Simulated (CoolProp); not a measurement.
The fluid at 293.15 K and 2.49 MPa is throttled through a valve to 1.41 MPa with no heat exchange. The same conditions are run with several fluids, on thermodynamics alone (safety and materials aside).

The numbers come from the reference Helmholtz-energy equation of state of each fluid (R1234ze(Z): Akasaka 2019; the fluoroketone C6F12O (FK-5-1-12): McLinden 2015; R507A: Lemmon 2003; R245fa: Akasaka 2015; isopentane: Lemmon 2006) in CoolProp. Blends and air are pseudo-pure fits.

```json
[
 {"fluid": "R1234ze(Z)", "temperature change (K)": "+0.3", "final density (kg/m³)": "[?]"},
 {"fluid": "the fluoroketone C6F12O (FK-5-1-12)", "temperature change (K)": "+0.3", "final density (kg/m³)": "[?]"},
 {"fluid": "R507A", "temperature change (K)": "[?]", "final density (kg/m³)": "1080"},
 {"fluid": "R245fa", "temperature change (K)": "+0.3", "final density (kg/m³)": "[?]"},
 {"fluid": "isopentane", "temperature change (K)": "+0.4", "final density (kg/m³)": "[?]"}
]
```

Question: Some entries are withheld; supply them.

Answer: 
- R1234ze(Z), final density (kg/m³): 1240
- the fluoroketone C6F12O (FK-5-1-12), final density (kg/m³): 1620
- R507A, temperature change (K): -0.2
- R245fa, final density (kg/m³): 1360
- isopentane, final density (kg/m³): 621
